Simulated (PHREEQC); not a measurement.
PHREEQC input (ion-association model, wateq4f.dat):

```
SOLUTION 1
  temp 25
  units mol/kgw
  pH 7 charge
  S(6) 0.0022
  Fe(2) 0.0014
  Cl 0.344
  Cu(2) 0.17
  Na 0.004
END
```

Output (species under 1e-08 mol/kgw left out):

```
Initial solution 1.

-----------------------------Solution composition------------------------------

	Elements           Molality       Moles

	Cl                3.440e-01   3.440e-01
	Cu(2)             1.700e-01   1.700e-01
	Fe(2)             1.400e-03   1.400e-03
	Na                4.000e-03   4.000e-03
	S(6)              2.200e-03   2.200e-03

----------------------------Description of solution----------------------------

                                       pH  =   2.920      Charge balance
                                       pe  =   4.000
                        Activity of water  =   0.992
                 Ionic strength (mol/kgw)  =   4.524e-01
                       Mass of water (kg)  =   1.000e+00
                 Total alkalinity (eq/kg)  =  -1.600e-03
                       Temperature (°C)  =  25.00
                  Electrical balance (eq)  =   6.082e-10
 Percent error, 100*(Cat-|An|)/(Cat+|An|)  =   0.00
                               Iterations  =   8
                                  Total H  = 1.110140e+02
                                  Total O  = 5.551502e+01

----------------------------Distribution of species----------------------------

                                               Log       Log       Log    mole V
   Species          Molality    Activity  Molality  Activity     Gamma  cm³/mol

   H+              1.567e-03   1.203e-03    -2.805    -2.920    -0.115      0.00
   H2O             5.551e+01   9.917e-01     1.744    -0.004     0.000     18.07
Cl            3.440e-01
   Cl-             3.108e-01   2.022e-01    -0.507    -0.694    -0.187     (0)
   CuCl+           2.928e-02   1.925e-02    -1.533    -1.716    -0.182     (0)
   CuCl2           1.884e-03   2.090e-03    -2.725    -2.680     0.045     (0)
   FeCl+           1.314e-04   9.030e-05    -3.881    -4.044    -0.163     (0)
   CuCl3-          2.281e-06   1.500e-06    -5.642    -5.824    -0.182     (0)
Cu(2)         1.700e-01
   Cu+2            1.376e-01   3.536e-02    -0.861    -1.451    -0.590     (0)
   CuCl+           2.928e-02   1.925e-02    -1.533    -1.716    -0.182     (0)
   CuCl2           1.884e-03   2.090e-03    -2.725    -2.680     0.045     (0)
   CuSO4           1.252e-03   1.390e-03    -2.902    -2.857     0.045     (0)
   CuCl3-          2.281e-06   1.500e-06    -5.642    -5.824    -0.182     (0)
   CuOH+           4.433e-07   2.915e-07    -6.353    -6.535    -0.182     (0)
   Cu2(OH)2+2      1.300e-07   3.718e-08    -6.886    -7.430    -0.544     (0)
Fe(2)         1.400e-03
   Fe+2            1.258e-03   3.235e-04    -2.900    -3.490    -0.590     (0)
   FeCl+           1.314e-04   9.030e-05    -3.881    -4.044    -0.163     (0)
   FeSO4           9.976e-06   1.107e-05    -5.001    -4.956     0.045     (0)
   FeHSO4+         1.197e-07   8.755e-08    -6.922    -7.058    -0.136     (0)
Na            4.000e-03
   Na+             3.996e-03   2.841e-03    -2.398    -2.547    -0.148     (0)
   NaSO4-          3.929e-06   2.740e-06    -5.406    -5.562    -0.156     (0)
S(6)          2.200e-03
   CuSO4           1.252e-03   1.390e-03    -2.902    -2.857     0.045     (0)
   SO4-2           9.003e-04   1.925e-04    -3.046    -3.716    -0.670     (0)
   HSO4-           3.346e-05   2.251e-05    -4.476    -4.648    -0.172     (0)
   FeSO4           9.976e-06   1.107e-05    -5.001    -4.956     0.045     (0)
   NaSO4-          3.929e-06   2.740e-06    -5.406    -5.562    -0.156     (0)
   FeHSO4+         1.197e-07   8.755e-08    -6.922    -7.058    -0.136     (0)

------------------------------Saturation indices-------------------------------

  Phase               SI** log IAP   log K(298 K,   1 atm)

  Antlerite        -4.70      3.59    8.29  Cu3(OH)4SO4
  Atacamite        -2.19      5.15    7.34  Cu2(OH)3Cl
  Brochantite      -7.37      7.97   15.34  Cu4(OH)6SO4
  Chalcanthite     -2.55     -5.19   -2.64  CuSO4:5H2O
  Cu(OH)2          -4.26      4.38    8.64  Cu(OH)2
  CuOCuSO4        -12.31     -0.78   11.53  CuO:CuSO4
  CuSO4            -8.18     -5.17    3.01  CuSO4
  H2(g)           -13.84    -16.99   -3.15  H2
  H2O(g)           -1.51     -0.00    1.51  H2O
  Halite           -4.82     -3.24    1.58  NaCl
  Langite          -8.82      7.97   16.79  Cu4(OH)6SO4:H2O
  Melanothallite   -6.57     -2.84    3.73  CuCl2
  Melanterite      -5.02     -7.23   -2.21  FeSO4:7H2O
  Mirabilite       -7.73     -8.84   -1.11  Na2SO4:10H2O
  O2(g)           -55.52    -58.41   -2.89  O2
  Tenorite         -3.24      4.38    7.62  CuO
  Thenardite       -8.63     -8.81   -0.18  Na2SO4

**For a gas, SI = log10(fugacity). Fugacity = pressure * phi / 1 atm.
  For ideal gases, phi = 1.
```

This is a speciation only: nothing precipitates in the calculation. Rows of some solids may be left out of the saturation table. The pe isn't typed and stays at its default of 4, so the indices of metals, sulfur and redox gases mean little.
